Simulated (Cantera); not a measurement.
An adiabatic, constant-pressure homogeneous reactor starts with C₂H₄ : O₂ : N₂ = 1 : 2 : 7.52 (molar parts), at 1625 K and 34000 Pa. Integrator tolerance rtol = 1e-08.

Model: GRI-Mech 3.0 (53 species, 325 reactions), integrated in Cantera. GRI-Mech 3.0 was tuned for natural gas; its chemistry of ethylene as a main component is partial and can be far from experiment.

**Question.** What does this change do: pressure from 34000 Pa to 100000 Pa?

**Answer.** 
| quantity | before | after |
|---|---|---|
| time of steepest temperature rise | 58.0 µs | 20.6 µs |
| temperature at 5.00 s | 2809 K | 2902 K |
| equilibrium temperature | 2809 K | 2902 K |
| x(C₂H₄) at 5.00 s | <1e-12 (gas-phase equilibrium <1e-12) | <1e-12 (gas-phase equilibrium <1e-12) |
| x(O₂) at 5.00 s | 0.00518 (gas-phase equilibrium 0.00518) | 0.00401 (gas-phase equilibrium 0.00401) |
| x(H₂O₂) at 5.00 s | 4.93e-8 (gas-phase equilibrium 4.93e-8) | 9.19e-8 (gas-phase equilibrium 9.19e-8) |
| x(CH₂O) at 5.00 s | 8.98e-10 (gas-phase equilibrium 8.98e-10) | 2.63e-9 (gas-phase equilibrium 2.63e-9) |
| x(CH₂) at 5.00 s | <1e-12 (gas-phase equilibrium <1e-12) | 1.12e-12 (gas-phase equilibrium 1.15e-12) |
| x(CH₂CO) at 5.00 s | <1e-12 (gas-phase equilibrium <1e-12) | <1e-12 (gas-phase equilibrium <1e-12) |
| x(C₂H₂) at 5.00 s | <1e-12 (gas-phase equilibrium <1e-12) | <1e-12 (gas-phase equilibrium <1e-12) |

**Question.** What does this change do: O2 2 to 2.8 parts?

**Answer.** 
```csv
quantity,before,after
time of steepest temperature rise,58.0 µs,51.1 µs
temperature at 5.00 s,2809 K,2860 K
equilibrium temperature,2809 K,2860 K
x(C₂H₄) at 5.00 s,<1e-12 (gas-phase equilibrium <1e-12),<1e-12 (gas-phase equilibrium <1e-12)
x(O₂) at 5.00 s,0.00518 (gas-phase equilibrium 0.00518),0.0314 (gas-phase equilibrium 0.0314)
x(H₂O₂) at 5.00 s,4.93e-8 (gas-phase equilibrium 4.93e-8),1.45e-7 (gas-phase equilibrium 1.45e-7)
x(CH₂O) at 5.00 s,8.98e-10 (gas-phase equilibrium 8.98e-10),3.81e-10 (gas-phase equilibrium 3.82e-10)
x(CH₂) at 5.00 s,<1e-12 (gas-phase equilibrium <1e-12),<1e-12 (gas-phase equilibrium <1e-12)
x(CH₂CO) at 5.00 s,<1e-12 (gas-phase equilibrium <1e-12),<1e-12 (gas-phase equilibrium <1e-12)
x(C₂H₂) at 5.00 s,<1e-12 (gas-phase equilibrium <1e-12),<1e-12 (gas-phase equilibrium <1e-12)
```
